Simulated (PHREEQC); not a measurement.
Part of a PHREEQC output (ion-association model, phreeqc.dat) (species under 1e-09 mol/kgw left out):

```
Initial solution 1.

-----------------------------Solution composition------------------------------

	Elements           Molality       Moles

	Cl                7.500e-02   7.500e-02
	Cu(2)             3.100e-02   3.100e-02
	K                 1.300e-02   1.300e-02
	S(6)              2.100e-04   2.100e-04

----------------------------Description of solution----------------------------

                                       pH  =   3.462      Charge balance
                                       pe  =   4.000
    Specific Conductance (µS/cm,  25°C)  = 7729
                        Density (g/cm³)  =   1.00147
                               Volume (L)  =   1.00368
                        Activity of water  =   0.998
                 Ionic strength (mol/kgw)  =   1.016e-01
                       Mass of water (kg)  =   1.000e+00
                 Total alkalinity (eq/kg)  =  -4.200e-04
                       Temperature (°C)  =  25.00
                  Electrical balance (eq)  =   7.863e-12
 Percent error, 100*(Cat-|An|)/(Cat+|An|)  =   0.00
                               Iterations  =   7
                                  Total H  = 1.110129e+02
                                  Total O  = 5.550706e+01

----------------------------Distribution of species----------------------------

                                               Log       Log       Log    mole V
   Species          Molality    Activity  Molality  Activity     Gamma  cm³/mol

   H+              4.189e-04   3.455e-04    -3.378    -3.462    -0.084      0.00
   H2O             5.551e+01   9.980e-01     1.744    -0.001     0.000     18.07
Cl            7.500e-02
   Cl-             7.268e-02   5.563e-02    -1.139    -1.255    -0.116     18.34
   CuCl+           2.225e-03   1.709e-03    -2.653    -2.767    -0.115      0.95
   CuCl2           4.987e-05   5.105e-05    -4.302    -4.292     0.010     31.02
   CuCl3-          1.312e-08   1.008e-08    -7.882    -7.997    -0.115     (0)
Cu(2)         3.100e-02
   Cu+2            2.863e-02   1.141e-02    -1.543    -1.943    -0.399    -25.95
   CuCl+           2.225e-03   1.709e-03    -2.653    -2.767    -0.115      0.95
   CuSO4           9.363e-05   9.585e-05    -4.029    -4.018     0.010     13.09
   CuCl2           4.987e-05   5.105e-05    -4.302    -4.292     0.010     31.02
   CuOH+           4.293e-07   3.297e-07    -6.367    -6.482    -0.115     (0)
   Cu2(OH)2+2      1.283e-07   4.756e-08    -6.892    -7.323    -0.431     (0)
   CuCl3-          1.312e-08   1.008e-08    -7.882    -7.997    -0.115     (0)
   Cu(OH)2         1.944e-09   1.990e-09    -8.711    -8.701     0.010     (0)
K             1.300e-02
   K+              1.300e-02   9.916e-03    -1.886    -2.004    -0.117      9.24
   KSO4-           3.640e-06   2.866e-06    -5.439    -5.543    -0.104     34.38
S(6)          2.100e-04
   SO4-2           1.110e-04   4.113e-05    -3.955    -4.386    -0.431     15.60
   CuSO4           9.363e-05   9.585e-05    -4.029    -4.018     0.010     13.09
   KSO4-           3.640e-06   2.866e-06    -5.439    -5.543    -0.104     34.38
   HSO4-           1.771e-06   1.382e-06    -5.752    -5.860    -0.108     40.54

------------------------------Saturation indices-------------------------------

  Phase               SI** log IAP   log K(298 K,   1 atm)

  H2(g)           -14.97    -18.07   -3.10  H2
  H2O(g)           -1.50     -0.00    1.50  H2O
  O2(g)           -53.34    -56.24   -2.89  O2
  Sylvite          -4.16     -3.26    0.90  KCl

**For a gas, SI = log10(fugacity). Fugacity = pressure * phi / 1 atm.
  For ideal gases, phi = 1.
```

Problem. What share of the S does its main species hold, and what mean charge does dissolved S carry?

Solution. SO4-2 holds 53 % of the S; over all its species the charge per S is -1.08.

No solid was allowed to form. Species that the database lacks are ignored. Rows of some solids may be left out of the saturation table. The pe isn't typed and stays at its default of 4, so the indices of metals, sulfur and redox gases mean little.
